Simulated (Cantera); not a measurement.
Predominance diagram of Ti at 1800 K against the partial pressures of O2 and CO (log10, bar). Cantera with NASA thermochemical tables; ideal gases at 1 bar, condensed phases pure. Candidates: Ti(β), TiC(s), TiO(s), TiO2(rutile), Ti2O3(s), Ti3O5(s), Ti4O7(s). Only these pure phases compete in this equilibrium. TiC, TiO: taken at fixed stoichiometry. Not in the tables: Magnéli phases beyond Ti4O7, TiC-TiO solid solutions.

```
log p(CO) \ log p(O2)
        columns: -11, -10.3, -9.5, -8.8, -8.1, -7.3, -6.6, -5.9, -5.1, -4.4, -3.7, -2.9, -2.2, -1.5, -0.7, 0
      0  A B B B B B B B C C C C C C C C
   -0.9  A B B B B B B B B B B C C C C C
   -1.7  A B B B B B B B B B B B B C C C
   -2.6  A B B B B B B B B B B B B B B C
   -3.4  A B B B B B B B B B B B B B B B
   -4.3  A B B B B B B B B B B B B B B B
   -5.1  A B B B B B B B B B B B B B B B
     -6  A B B B B B B B B B B B B B B B
   -6.9  A B B B B B B B B B B B B B B B
   -7.7  A B B B B B B B B B B B B B B B
   -8.6  A B B B B B B B B B B B B B B B
   -9.4  A B B B B B B B B B B B B B B B
  -10.3  A B B B B B B B B B B B B B B B
  -11.1  A B B B B B B B B B B B B B B B
    -12  A B B B B B B B B B B B B B B B
```

A: Ti4O7(s); B: TiO2(rutile); C: out of reach (another gas would pass 10 bar, or a non-metal would condense).
